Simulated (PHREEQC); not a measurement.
Part of a PHREEQC output (ion-association model, wateq4f.dat) (species under 1e-09 mol/kgw left out):

```
Initial solution 1.

-----------------------------Solution composition------------------------------

	Elements           Molality       Moles

	Cs                3.200e-04   3.200e-04
	Si                3.300e-07   3.300e-07

----------------------------Description of solution----------------------------

                                       pH  =  10.495      Charge balance
                                       pe  =   4.000
                        Activity of water  =   1.000
                 Ionic strength (mol/kgw)  =   3.200e-04
                       Mass of water (kg)  =   1.000e+00
                 Total alkalinity (eq/kg)  =   3.200e-04
                       Temperature (°C)  =  25.00
                  Electrical balance (eq)  =  -9.084e-15
 Percent error, 100*(Cat-|An|)/(Cat+|An|)  =  -0.00
                               Iterations  =  10
                                  Total H  = 1.110128e+02
                                  Total O  = 5.550654e+01

----------------------------Distribution of species----------------------------

                                               Log       Log       Log    mole V
   Species          Molality    Activity  Molality  Activity     Gamma  cm³/mol

   OH-             3.197e-04   3.132e-04    -3.495    -3.504    -0.009     (0)
   H2O             5.551e+01   1.000e+00     1.744    -0.000     0.000     18.07
Cs            3.200e-04
   Cs+             3.200e-04   3.135e-04    -3.495    -3.504    -0.009     (0)
Si            3.300e-07
   H3SiO4-         2.717e-07   2.662e-07    -6.566    -6.575    -0.009     (0)
   H4SiO4          5.769e-08   5.770e-08    -7.239    -7.239     0.000     (0)

------------------------------Saturation indices-------------------------------

  Phase               SI** log IAP   log K(298 K,   1 atm)

  Chalcedony       -3.69     -7.24   -3.55  SiO2
  Cristobalite     -3.65     -7.24   -3.59  SiO2
  H2(g)           -28.99    -32.14   -3.15  H2
  H2O(g)           -1.51     -0.00    1.51  H2O
  O2(g)           -25.21    -28.10   -2.89  O2
  Quartz           -3.26     -7.24   -3.98  SiO2
  Silicagel        -4.22     -7.24   -3.02  SiO2
  SiO2(a)          -4.53     -7.24   -2.71  SiO2

**For a gas, SI = log10(fugacity). Fugacity = pressure * phi / 1 atm.
  For ideal gases, phi = 1.
```

What share of the Si does its main species hold, and what mean charge does dissolved Si carry?

H3SiO4- holds 82 % of the Si; over all its species the charge per Si is -0.83.

Precipitation was switched off in this run. Rows of some solids may be left out of the saturation table. The pe isn't typed and stays at its default of 4, so the indices of metals, sulfur and redox gases mean little.
